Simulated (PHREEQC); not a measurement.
Part of a PHREEQC output (ion-association model, wateq4f.dat) (species under 1e-09 mol/kgw left out):

```
Initial solution 1.

-----------------------------Solution composition------------------------------

	Elements           Molality       Moles

	Cl                3.000e-03   3.000e-03
	F                 7.961e-01   7.961e-01
	N(-3)             2.649e-01   2.649e-01
	Si                1.300e-01   1.300e-01

----------------------------Description of solution----------------------------

                                       pH  =   2.826      Charge balance
                                       pe  =   4.000
                        Activity of water  =   0.993
                 Ionic strength (mol/kgw)  =   3.965e-01
                       Mass of water (kg)  =   1.000e+00
                 Total alkalinity (eq/kg)  =  -5.342e-01
                       Temperature (°C)  =  70.00
                  Electrical balance (eq)  =   8.201e-11
 Percent error, 100*(Cat-|An|)/(Cat+|An|)  =   0.00
                               Iterations  =  11
                                  Total H  = 1.120888e+02
                                  Total O  = 5.550751e+01

----------------------------Distribution of species----------------------------

                                               Log       Log       Log    mole V
   Species          Molality    Activity  Molality  Activity     Gamma  cm³/mol

   H+              1.971e-03   1.492e-03    -2.705    -2.826    -0.121      0.00
   H2O             5.551e+01   9.929e-01     1.744    -0.003     0.000     18.43
Cl            3.000e-03
   Cl-             3.000e-03   1.911e-03    -2.523    -2.719    -0.196     (0)
F             7.961e-01
   SiF6-2          1.297e-01   2.692e-02    -0.887    -1.570    -0.683     (0)
   HF              1.308e-02   1.433e-02    -1.883    -1.844     0.040     (0)
   F-              4.248e-03   2.669e-03    -2.372    -2.574    -0.202     (0)
   HF2-            2.664e-04   1.674e-04    -3.574    -3.776    -0.202     (0)
   H2F2            8.480e-05   9.291e-05    -4.072    -4.032     0.040     (0)
N(-3)         2.649e-01
   NH4+            2.649e-01   1.879e-01    -0.577    -0.726    -0.149     (0)
   NH3             1.117e-06   1.117e-06    -5.952    -5.952     0.000     (0)
Si            1.300e-01
   SiF6-2          1.297e-01   2.692e-02    -0.887    -1.570    -0.683     (0)
   H4SiO4          3.223e-04   3.531e-04    -3.492    -3.452     0.040     (0)

------------------------------Saturation indices-------------------------------

  Phase               SI** log IAP   log K(343 K,   1 atm)

  Chalcedony       -0.35     -3.45   -3.10  SiO2
  Cristobalite     -0.39     -3.45   -3.06  SiO2
  H2(g)           -13.65    -16.97   -3.32  H2
  H2O(g)           -0.50     -0.00    0.50  H2O
  NH3(g)           -6.94     -5.95    0.98  NH3
  O2(g)           -42.74    -45.82   -3.09  O2
  Quartz           -0.04     -3.45   -3.40  SiO2
  Silicagel        -0.85     -3.45   -2.59  SiO2
  SiO2(a)          -1.06     -3.45   -2.39  SiO2

**For a gas, SI = log10(fugacity). Fugacity = pressure * phi / 1 atm.
  For ideal gases, phi = 1.
```

### Question
What share of the F does its main species hold, and what mean charge does dissolved F carry?

### Answer
SiF6-2 holds 98 % of the F; over all its species the charge per F is -0.33.

Precipitation was switched off in this run. Complexes and solids missing from the database can't appear. At this temperature some constants are extrapolated from 25 °C, and those without enthalpy data are left unchanged. SiF6-2 is the database's only silicon fluoride. Rows of some solids may be left out of the saturation table. The pe isn't typed and stays at its default of 4, so the indices of metals, sulfur and redox gases mean little. Solids whose constants lack an enthalpy keep their 25 °C log K in the table.
